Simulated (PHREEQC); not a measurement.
Part of a PHREEQC output (ion-association model, phreeqc.dat) (species under 1e-09 mol/kgw left out):

```
Initial solution 1.

-----------------------------Solution composition------------------------------

	Elements           Molality       Moles

	B                 9.900e-04   9.900e-04
	C(4)              1.495e-05   1.495e-05  Equilibrium with CO2(g)
	Cl                6.300e-04   6.300e-04
	F                 1.142e-01   1.142e-01
	N(-3)             5.672e-02   5.672e-02
	Si                3.600e-04   3.600e-04

----------------------------Description of solution----------------------------

                                       pH  =   3.069      Charge balance
                                       pe  =   4.000
    Specific Conductance (µS/cm,  21°C)  = 5679
                        Density (g/cm³)  =   0.99956
                               Volume (L)  =   1.00373
                        Activity of water  =   0.997
                 Ionic strength (mol/kgw)  =   5.808e-02
                       Mass of water (kg)  =   1.000e+00
                 Total alkalinity (eq/kg)  =  -5.807e-02
                       Total CO2 (mol/kg)  =   1.495e-05
                       Temperature (°C)  =  21.00
                  Electrical balance (eq)  =  -2.114e-17
 Percent error, 100*(Cat-|An|)/(Cat+|An|)  =  -0.00
                               Iterations  =  22
                                  Total H  = 1.112930e+02
                                  Total O  = 5.550625e+01

----------------------------Distribution of species----------------------------

                                               Log       Log       Log    mole V
   Species          Molality    Activity  Molality  Activity     Gamma  cm³/mol

   H+              1.005e-03   8.527e-04    -2.998    -3.069    -0.071      0.00
   H2O             5.551e+01   9.973e-01     1.744    -0.001     0.000     18.05
B             9.900e-04
   BF4-            9.824e-04   7.994e-04    -3.008    -3.097    -0.090     (0)
   BF3OH-          7.362e-06   5.990e-06    -5.133    -5.223    -0.090     (0)
   BF2(OH)2-       1.913e-07   1.557e-07    -6.718    -6.808    -0.090     (0)
   H3BO3           3.010e-09   3.050e-09    -8.521    -8.516     0.006     38.91
C(4)          1.495e-05
   CO2             1.494e-05   1.515e-05    -4.826    -4.820     0.006     34.24
   HCO3-           9.090e-09   7.464e-09    -8.041    -8.127    -0.086     24.69
Cl            6.300e-04
   Cl-             6.300e-04   5.075e-04    -3.201    -3.295    -0.094     18.13
F             1.142e-01
   F-              4.750e-02   3.811e-02    -1.323    -1.419    -0.096     -1.18
   HF              4.477e-02   4.538e-02    -1.349    -1.343     0.006     12.31
   HF2-            7.889e-03   6.419e-03    -2.103    -2.193    -0.090     22.05
   BF4-            9.824e-04   7.994e-04    -3.008    -3.097    -0.090     (0)
   SiF6-2          3.600e-04   1.608e-04    -3.444    -3.794    -0.350     43.07
   BF3OH-          7.362e-06   5.990e-06    -5.133    -5.223    -0.090     (0)
   BF2(OH)2-       1.913e-07   1.557e-07    -6.718    -6.808    -0.090     (0)
N(-3)         5.672e-02
   NH4+            5.672e-02   4.485e-02    -1.246    -1.348    -0.102     17.99
   NH3             2.221e-08   2.251e-08    -7.654    -7.648     0.006     24.24
Si            3.600e-04
   SiF6-2          3.600e-04   1.608e-04    -3.444    -3.794    -0.350     43.07

------------------------------Saturation indices-------------------------------

  Phase               SI** log IAP   log K(294 K,   1 atm)

  Chalcedony       -9.75    -13.35   -3.60  SiO2
  CO2(g)           -3.40     -4.82   -1.42  CO2	 Pressure   0.0 atm, phi 1.000
  H2(g)           -14.18    -17.27   -3.09  H2
  H2O(g)           -1.61     -0.00    1.61  H2O
  NH3(g)           -9.53     -7.65    1.88  NH3
  O2(g)           -56.29    -59.15   -2.86  O2
  Quartz           -9.31    -13.35   -4.04  SiO2
  SiO2(a)         -10.60    -13.35   -2.75  SiO2

**For a gas, SI = log10(fugacity). Fugacity = pressure * phi / 1 atm.
  For ideal gases, phi = 1.
```

Q: What share of the F does its main species hold, and what mean charge does dissolved F carry?

A: F- holds 42 % of the F; over all its species the charge per F is -0.50.

No solid was allowed to form. SiF6-2 is the database's only silicon fluoride. Real BF4- forms and hydrolyses slowly; the run takes it at equilibrium. Rows of some solids may be left out of the saturation table. The pe isn't typed and stays at its default of 4, so the indices of metals, sulfur and redox gases mean little. The printed conductance leaves out ions that have no diffusion coefficient in the database.
